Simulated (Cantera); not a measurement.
Predominance diagram of Al at 1525 K against the partial pressures of O₂ and N₂ (log10, bar). Standard-state values (1 bar) from the NASA 1993 polynomials, evaluated with Cantera. Candidates: Al(l), AlN(s), Al₂O₃(s). Only these pure phases compete in this equilibrium. 

Question: Which phase is stable at these pairs, and which metal-bearing vapour leads over it? (-29, -5.9); (-15.5, -10.6); (-9.7, 0); (-19.3, -9.5); (-15.5, -5.9); (-7.7, -11.8); (-29, -7.1)

Answer: 
| log p(O₂) | log p(N₂) | phase | chief vapour | log p (bar) |
|---|---|---|---|---|
| -29 | -5.9 | AlN(s) | Al | -6.9 |
| -15.5 | -10.6 | Al₂O₃(s) | Al | -13.4 |
| -9.7 | 0 | Al₂O₃(s) | AlO | -16.3 |
| -19.3 | -9.5 | Al₂O₃(s) | Al | -10.6 |
| -15.5 | -5.9 | Al₂O₃(s) | Al | -13.4 |
| -7.7 | -11.8 | Al₂O₃(s) | AlO | -16.8 |
| -29 | -7.1 | AlN(s) | Al | -6.3 |
